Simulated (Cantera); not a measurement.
What does this Cantera script print?

```python
import numpy as np
import cantera as ct

gas_names = """
    O K CO2 O3 CO
""".split()
cond_names = """
    K2CO3(s) K2CO3(L) K(cr) K(L)
""".split()


# ... load() reads the species with a 1 bar reference pressure and builds the phases ...
species = {s.name: s for s in load("nasa_gas.yaml", gas_names) + load("nasa_condensed.yaml", cond_names)}
# Each term lists the table entries of one substance; the one whose range holds T is used.
reactions = {
    'K2CO3 = O(g) + 2 K(g) + CO2(g)':
        [(-1, ['K2CO3(s)', 'K2CO3(L)']), (1, ['O']), (2, ['K']), (1, ['CO2'])],
    '2 O3(g) + 6 K + 3 CO(g) = 3 K2CO3':
        [(-2, ['O3']), (-6, ['K(cr)', 'K(L)']), (-3, ['CO']), (3, ['K2CO3(s)', 'K2CO3(L)'])],
}


def pick(names, T):
    return next(species[n] for n in names if species[n].thermo.min_temp <= T <= species[n].thermo.max_temp)


results = []
for label, terms in reactions.items():
    print(label)
    print("     T/K   dH/kJ  dS/(J/K)   dG/kJ   log10 K")
    for T in [798, 823, 848, 873, 898]:
        used = [(nu, pick(names, T)) for nu, names in terms]
        dH = sum(nu * s.thermo.h(T) for nu, s in used) / 1e6
        dS = sum(nu * s.thermo.s(T) for nu, s in used) / 1e3
        dG = dH - T * dS / 1e3
        logK = -dG * 1e6 / (ct.gas_constant * T * np.log(10))
        results.append((label, T, dH, dS, dG, logK, [s.name for _, s in used]))
        print(f"{T:8g} {dH:8.1f} {dS:8.1f} {dG:8.1f} {logK:8.2f}")
```

It prints:

```
K2CO3 = O(g) + 2 K(g) + CO2(g)
     T/K   dH/kJ  dS/(J/K)   dG/kJ   log10 K
     798   1165.9    507.9    760.6   -49.78
     823   1164.4    506.2    747.9   -47.47
     848   1163.0    504.4    735.3   -45.29
     873   1161.5    502.6    722.7   -43.24
     898   1159.9    500.9    710.1   -41.31
2 O3(g) + 6 K + 3 CO(g) = 3 K2CO3
     T/K   dH/kJ  dS/(J/K)   dG/kJ   log10 K
     798  -3385.3   -983.6  -2600.4   170.21
     823  -3382.1   -979.6  -2575.9   163.49
     848  -3378.7   -975.5  -2551.5   157.16
     873  -3375.2   -971.4  -2527.1   151.20
     898  -3371.5   -967.3  -2502.9   145.58
```

Source: NASA polynomial tables (part measured, part estimated), evaluated in Cantera. Condensed species are held in their standard states even where they would react or evaporate.
